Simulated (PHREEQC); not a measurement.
A solution holds 0.075 mol HF, 6.3e-05 mol (CH3)4NF and 0.00011 mol H3PO4 per kg of water, at 25 °C. Closed to the air; pH follows from the charge balance.

All values are PHREEQC results (ion-association model, phreeqc.dat), not measurements.

This is a speciation only: nothing precipitates in the calculation.

Task: Predict the pH, ionic strength.

Result: pH 2.13; ionic strength 0.00814 mol/kgw.

Task: In which forms is P present?

Result: H2PO4- 50 %, H3PO4 50 % of the P.

(CH3)4N+ isn't in the database: it is added as a free cation with an ion size of 4 Å.
